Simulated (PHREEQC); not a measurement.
**Copper plating or etch bath (model solution)**

Make-up at 25 °C: 0.0026 mol Cu(NO3)2 and 0.00028 mol KCl per kg of water. Closed to the air; pH follows from the charge balance.

Computed with PHREEQC (ion-association model, wateq4f.dat).

Q: Give the saturation index SI = log(IAP/K) of Tenorite (CuO), Cu2(OH)3NO3 (Cu2(OH)3NO3), before anything precipitates. Which could form?

A: Tenorite -0.22; Cu2(OH)3NO3 -1.84. All of them are undersaturated. (pH 5.07.)
